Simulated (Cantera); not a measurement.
Input: 1 mol SiC, 0.038 mol CO2, 1.2 mol N2, at 1900 K and 68.0 Pa.

Equilibrium computed with Cantera from the NASA thermochemical tables; the gas is ideal and each condensed phase is pure. Candidate condensed phases: C, Si, SiC, SiO2, Si2N2O, Si3N4; 34 gas species. The tables' values for SiN are old estimates; treat these amounts as uncertain. Kinetics and transport are ignored.

Base state: N2 0.936, CO 0.0467, SiO 0.0127, Si 0.00420, Si2C 7.36e-5, SiN 3.55e-5, Si2N 1.16e-5 (mole fractions); condensed: SiC(s).

Question: What changes in the equilibrium state with this change: N2 from 1.2 to 110 mol?

Answer: 
```csv
species,before,after
N2,0.936,0.999
Si,0.00420,0.000689
CO,0.0467,0.000685
SiO,0.0127,5.00e-6
Si2N,1.16e-5,3.23e-7
SiC2,2.86e-6,1.74e-5
Si2C,7.36e-5,1.21e-5
SiN,3.55e-5,6.01e-6
"SiC(s), mol",0.978,0.918
"C(graphite), mol",0,0.0384
```
